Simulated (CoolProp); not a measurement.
A single-stage vapour-compression cycle with the fluid: evaporating at 249.15 K (dew point), condensing at 273.15 K (bubble point), superheat 5 K, subcooling 5 K, compressor efficiency 0.7, no pressure losses. The same conditions are run with several fluids, on thermodynamics alone (safety and materials aside).

Values from CoolProp's reference Helmholtz-energy equation of state of each fluid (C2F6 (R116): Lemmon 2006; propane: Lemmon 2009; R1234yf: Lemmon 2022; hydrogen sulfide: Lemmon 2006; chlorine: Thol 2021; R404A: Lemmon 2003). Blends and air are pseudo-pure fits.

```csv
fluid,cooling COP,pressure ratio,discharge temperature (K),refrigerating effect (kJ/kg),volumetric capacity (kJ/m³)
C2F6 (R116),5.81,1.99,281.5,68.1,5120
propane,6.79,2.25,292.8,368,1720
R1234yf,6.80,2.47,285.5,158,1150
hydrogen sulfide,6.59,2.17,327.7,466,3810
chlorine,6.64,2.39,339.3,266,1420
R404A,6.52,2.37,290.2,164,2120
```
